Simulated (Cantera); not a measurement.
Standard-state values (1 bar) from the NASA 1993 polynomials, evaluated with Cantera. Values are per mole of reaction as written; species without (g) are pure solids or liquids, kept so even where they would boil at 1 bar. TiO: taken at fixed stoichiometry.

Problem. Between 398 and 648 K, where is each reaction favourable under standard conditions?
- 4 TiCl₃ ⇌ Ti + 3 TiCl₄(g)
- 3 Cl(g) + 3 TiO ⇌ Ti₂O₃ + TiCl₃(g)
- 3 Ti + O₃(g) ⇌ 3 TiO(g)

Solution. 
- 4 TiCl₃ ⇌ Ti + 3 TiCl₄(g): ΔG° is 385 kJ at 398 K and 261 kJ at 648 K; it stays positive (K < 1). ΔH° is 574 kJ and ΔS° 483 J/K at 648 K.
- 3 Cl(g) + 3 TiO ⇌ Ti₂O₃ + TiCl₃(g): ΔG° is -714 kJ at 398 K and -662 kJ at 648 K; it stays negative (K > 1). ΔH° is -796 kJ and ΔS° -207 J/K at 648 K.
- 3 Ti + O₃(g) ⇌ 3 TiO(g): ΔG° is -125 kJ at 398 K and -215 kJ at 648 K; it stays negative (K > 1). ΔH° is 13 kJ and ΔS° 352 J/K at 648 K.
